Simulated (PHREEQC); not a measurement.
Part of a PHREEQC output (ion-association model, wateq4f.dat) (species under 1e-09 mol/kgw left out):

```
Initial solution 1.

-----------------------------Solution composition------------------------------

	Elements           Molality       Moles

	Ag                8.600e-02   8.600e-02
	F                 8.600e-02   8.600e-02
	N(5)              1.500e-03   1.500e-03

----------------------------Description of solution----------------------------

                                       pH  =   4.839      Charge balance
                                       pe  =   4.000
                        Activity of water  =   0.997
                 Ionic strength (mol/kgw)  =   7.713e-02
                       Mass of water (kg)  =   1.000e+00
                 Total alkalinity (eq/kg)  =  -1.500e-03
                       Temperature (°C)  =  20.00
                  Electrical balance (eq)  =   2.065e-14
 Percent error, 100*(Cat-|An|)/(Cat+|An|)  =   0.00
                               Iterations  =   5
                                  Total H  = 1.110139e+02
                                  Total O  = 5.551072e+01

----------------------------Distribution of species----------------------------

                                               Log       Log       Log    mole V
   Species          Molality    Activity  Molality  Activity     Gamma  cm³/mol

   H+              1.729e-05   1.447e-05    -4.762    -4.839    -0.077      0.00
   H2O             5.551e+01   9.972e-01     1.744    -0.001     0.000     18.05
Ag            8.600e-02
   Ag+             7.711e-02   6.150e-02    -1.113    -1.211    -0.098     (0)
   AgF             8.852e-03   9.011e-03    -2.053    -2.045     0.008     (0)
   AgNO3           3.521e-05   3.584e-05    -4.453    -4.446     0.008     (0)
   AgOH            4.163e-09   4.238e-09    -8.381    -8.373     0.008     (0)
F             8.600e-02
   F-              7.534e-02   5.895e-02    -1.123    -1.229    -0.107     (0)
   AgF             8.852e-03   9.011e-03    -2.053    -2.045     0.008     (0)
   HF              1.150e-03   1.170e-03    -2.939    -2.932     0.008     (0)
   HF2-            3.245e-04   2.539e-04    -3.489    -3.595    -0.107     (0)
   H2F2            4.191e-06   4.266e-06    -5.378    -5.370     0.008     (0)
N(5)          1.500e-03
   NO3-            1.465e-03   1.136e-03    -2.834    -2.945    -0.110     (0)
   AgNO3           3.521e-05   3.584e-05    -4.453    -4.446     0.008     (0)

------------------------------Saturation indices-------------------------------

  Phase               SI** log IAP   log K(293 K,   1 atm)

  Ag2O             -5.45      7.26   12.71  Ag2O
  AgF:4H2O         -2.94     -2.45    0.50  AgF:4H2O
  AgMetal           8.61     -5.21  -13.83  Ag
  H2(g)           -17.68    -20.81   -3.13  H2
  H2O(g)           -1.64     -0.00    1.64  H2O
  O2(g)           -49.56    -52.41   -2.85  O2

**For a gas, SI = log10(fugacity). Fugacity = pressure * phi / 1 atm.
  For ideal gases, phi = 1.
```

**Question.** What share of the Ag does its main species hold, and what mean charge does dissolved Ag carry?

**Answer.** Ag+ holds 90 % of the Ag; over all its species the charge per Ag is 0.90.

No solid was allowed to form. Species that the database lacks are ignored. Rows of some solids may be left out of the saturation table. The pe isn't typed and stays at its default of 4, so the indices of metals, sulfur and redox gases mean little.
